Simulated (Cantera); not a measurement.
What does this Cantera script print?

```python
import numpy as np
import cantera as ct

gas_names = """
    C CCL CCL2 CCL3 CCL4 CH CHCL CHCL3 CH2 CH2CL2 CH3 CH3CL CH4 C2 C2CL2 C2CL4 C2CL6 C2H C2HCL
    C2H2,acetylene C2H2,vinylidene C2H3,vinyl C2H4 C2H5 C2H6 C3 C3H3,propargyl C3H4,allene C3H4,propyne
    C3H4,cyclo- C3H5,allyl C3H6,propylene C3H6,cyclo- C3H7,n-propyl C3H7,i-propyl C3H8 C4 C4H2
    C4H4,1,3-cyclo- C4H6,butadiene C4H6,2-butyne C4H6,cyclo- C4H8,1-butene C4H8,cis2-buten
    C4H8,tr2-butene C4H8,isobutene C4H8,cyclo- C4H9,n-butyl C4H9,i-butyl C4H9,s-butyl C4H9,t-butyl
    C4H10,isobutane C4H10,n-butane C5 C5H6,1,3cyclo- C5H8,cyclo- C5H10,1-pentene C5H10,cyclo-
    C5H11,pentyl C5H11,t-pentyl C5H12,n-pentane C5H12,i-pentane CH3C(CH3)2CH3 C6H2 C6H5,phenyl C6H6
    C6H10,cyclo- C6H12,1-hexene C6H12,cyclo- C6H13,n-hexyl C7H7,benzyl C7H8 C7H14,1-heptene
    C7H15,n-heptyl C7H16,n-heptane C8H8,styrene C8H10,ethylbenz C8H16,1-octene C8H17,n-octyl
    C8H18,isooctane C8H18,n-octane C9H19,n-nonyl C10H8,naphthale C10H21,n-decyl C12H9,o-bipheny
    C12H10,bipheny CL CL2 H HCL H2
""".split()
cond_names = """
    C(gr) C6H6(L) C7H8(L) C8H18(L),n-octa
""".split()


def load(file, names, dense=False):
    # The tables refer to 1 bar. Condensed volumes are neglected.
    table = {s.name: s for s in ct.Species.list_from_file(file)}
    out = []
    for n in names:
        d = dict(table[n].input_data)
        d["thermo"] = dict(d["thermo"], **{"reference-pressure": 1e5})
        if dense:
            d["equation-of-state"] = {"model": "constant-volume", "density": "1e6 g/cm^3"}
        out.append(ct.Species.from_dict(d))
    return out


gas = ct.Solution(thermo="ideal-gas", species=load("nasa_gas.yaml", gas_names))
cond = {s.name: ct.Solution(thermo="fixed-stoichiometry", species=[s], name=s.name)
        for s in load("nasa_condensed.yaml", cond_names, dense=True)}
atoms = {
    'CCl4': {'C': 1, 'CL': 4},
    'HCl': {'H': 1, 'CL': 1},
    'H2': {'H': 2},
}
top_T = {'C(gr)': 4500}  # K; cautious upper limits of use, not melting points


def equilibrate(T, P, feed):
    n = {}
    for name, mol in feed.items():
        for a, k in atoms[name].items():
            n[a] = n.get(a, 0.0) + k * mol
    gas.TPX = T, P, n
    mass = sum(n.values()) * gas.mean_molecular_weight
    gas.equilibrate("TP")
    valid = [c for c in cond.values() if c.min_temp <= T <= top_T.get(c.name, c.max_temp)]
    mix = ct.Mixture([(gas, mass / gas.mean_molecular_weight)] + [(c, 0.0) for c in valid])
    mix.T, mix.P = T, P
    mix.equilibrate("TP", solver="vcs", rtol=1e-11, max_steps=5000)
    return mix


results = []
feed = {'CCl4': 1, 'HCl': 0.19, 'H2': 7.6}  # mol
P = 280  # Pa
for T in [1248, 1323, 1398, 1473, 1548, 1623, 1698, 1773, 1848, 1923, 1998, 2073, 2148]:
    mix = equilibrate(T, P, feed)
    results.append((T, P, feed, dict(zip(mix.species_names, mix.species_moles))))

top = {s: max(r[3][s] / sum(r[3][g] for g in gas_names) for r in results) for s in gas_names}
cols = sorted((s for s in top if top[s] > 0.0001), key=lambda s: -top[s])[:8]
seen = [c for c in cond_names if any(r[3].get(c, 0) > 1e-12 for r in results)]
print("log10 of partial pressures in bar; condensed amounts in mol")
print(f"{'T/K':>10s}" + "".join(f"{s[:9]:>10s}" for s in cols + seen))
for T, P, feed, n in results:
    ng = sum(n[g] for g in gas_names)
    print(f"{T:10.4g}" + "".join(f"{np.log10(max(n[s] / ng * P / 1e5, 1e-99)):10.3f}" for s in cols)
          + "".join(f"{n.get(c, 0):10.4g}" for c in seen))
```

Output:

```
log10 of partial pressures in bar; condensed amounts in mol
       T/K        H2       HCL         H        CL C2H2,acet     C(gr)
      1248    -2.795    -2.921    -7.728    -7.922    -9.409    0.9999
      1323    -2.795    -2.921    -7.197    -7.400    -8.879    0.9999
      1398    -2.795    -2.921    -6.723    -6.933    -8.406    0.9999
      1473    -2.796    -2.922    -6.296    -6.513    -7.982    0.9999
      1548    -2.796    -2.922    -5.909    -6.133    -7.600    0.9998
      1623    -2.796    -2.922    -5.558    -5.788    -7.254    0.9996
      1698    -2.797    -2.923    -5.238    -5.474    -6.939    0.9992
      1773    -2.798    -2.925    -4.945    -5.187    -6.651    0.9984
      1848    -2.799    -2.928    -4.675    -4.923    -6.389    0.9971
      1923    -2.802    -2.934    -4.427    -4.682    -6.148    0.9949
      1998    -2.807    -2.942    -4.198    -4.461    -5.928    0.9915
      2073    -2.815    -2.955    -3.988    -4.259    -5.727    0.9864
      2148    -2.827    -2.974    -3.793    -4.076    -5.545    0.9789
```

Cantera equilibrium calculation (NASA polynomials, part measured and part estimated; ideal gas, pure solids and liquids).
